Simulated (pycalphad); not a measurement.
# Effect of Mn content in Si-Mn

Computed with pycalphad from the COST 507 light-alloy database (1999), at 1 atm. The database dates from 1999; later assessments differ in places, in temperatures and in the compounds included. Phase fractions are per mole of atoms. Diffusion is slow at the low end, where real alloys seldom reach equilibrium.

```csv
alloy,liquidus (K),first solid,solidus (K),phases at 750 K
Si-5.297Mn (wt.%),1673,DIAMOND_A4,1417,"DIAMOND_A4 0.92, MN11SI19 0.08"
Si-10.34Mn (wt.%),1658,DIAMOND_A4,1417,"DIAMOND_A4 0.85, MN11SI19 0.15"
Si-19.69Mn (wt.%),[?],DIAMOND_A4,1417,[?]
Si-35.93Mn (wt.%),1547,DIAMOND_A4,1417,"MN11SI19 0.61, DIAMOND_A4 0.39"
Si-49.54Mn (wt.%),1419,MN11SI19,1417,"MN11SI19 0.91, DIAMOND_A4 0.09"
```

**Question.** What belongs in the gaps?

**Answer.** 
- Si-19.69Mn (wt.%), liquidus (K): 1626
- Si-19.69Mn (wt.%), phases at 750 K: DIAMOND_A4 0.70, MN11SI19 0.30

Database names, with the compositions (at.%) that they take in these runs: MN11SI19: Si 63 Mn 37. DIAMOND_A4 is diamond (Si).
